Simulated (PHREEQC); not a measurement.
Part of a PHREEQC output (ion-association model, wateq4f.dat) (species under 1e-09 mol/kgw left out):

```
Initial solution 1.

-----------------------------Solution composition------------------------------

	Elements           Molality       Moles

	F                 2.540e-01   2.540e-01
	N(-3)             1.700e-02   1.700e-02
	S(6)              2.600e-04   2.600e-04

----------------------------Description of solution----------------------------

                                       pH  =   2.196      Charge balance
                                       pe  =   4.000
                        Activity of water  =   0.996
                 Ionic strength (mol/kgw)  =   2.437e-02
                       Mass of water (kg)  =   1.000e+00
                 Total alkalinity (eq/kg)  =  -2.375e-01
                       Temperature (°C)  =  35.00
                  Electrical balance (eq)  =  -2.327e-12
 Percent error, 100*(Cat-|An|)/(Cat+|An|)  =  -0.00
                               Iterations  =   9
                                  Total H  = 1.113180e+02
                                  Total O  = 5.550726e+01

----------------------------Distribution of species----------------------------

                                               Log       Log       Log    mole V
   Species          Molality    Activity  Molality  Activity     Gamma  cm³/mol

   H+              7.229e-03   6.364e-03    -2.141    -2.196    -0.055      0.00
   H2O             5.551e+01   9.961e-01     1.744    -0.002     0.000     18.12
F             2.540e-01
   HF              1.450e-01   1.458e-01    -0.839    -0.836     0.002     (0)
   H2F2            3.816e-02   3.837e-02    -1.418    -1.416     0.002     (0)
   F-              1.489e-02   1.271e-02    -1.827    -1.896    -0.069     (0)
   HF2-            8.897e-03   7.595e-03    -2.051    -2.119    -0.069     (0)
N(-3)         1.700e-02
   NH4+            1.698e-02   1.458e-02    -1.770    -1.836    -0.066     (0)
   NH4SO4-         1.929e-05   1.663e-05    -4.715    -4.779    -0.064     (0)
   NH3             2.583e-09   2.583e-09    -8.588    -8.588     0.000     (0)
S(6)          2.600e-04
   SO4-2           1.607e-04   8.857e-05    -3.794    -4.053    -0.259     (0)
   HSO4-           7.999e-05   6.874e-05    -4.097    -4.163    -0.066     (0)
   NH4SO4-         1.929e-05   1.663e-05    -4.715    -4.779    -0.064     (0)

------------------------------Saturation indices-------------------------------

  Phase               SI** log IAP   log K(308 K,   1 atm)

  H2(g)           -12.39    -15.58   -3.19  H2
  H2O(g)           -1.26     -0.00    1.26  H2O
  NH3(g)          -10.16     -8.59    1.58  NH3
  O2(g)           -55.13    -58.09   -2.96  O2

**For a gas, SI = log10(fugacity). Fugacity = pressure * phi / 1 atm.
  For ideal gases, phi = 1.
```

Problem. What share of the F does its main species hold, and what mean charge does dissolved F carry?

Solution. HF holds 57 % of the F; over all its species the charge per F is -0.09.

No solid was allowed to form. wateq4f.dat counts part of the HF as a dimer, H2F2, which phreeqc.dat doesn't know; its constant is uncertain. Rows of some solids may be left out of the saturation table. The pe isn't typed and stays at its default of 4, so the indices of metals, sulfur and redox gases mean little. Solids whose constants lack an enthalpy keep their 25 °C log K in the table.
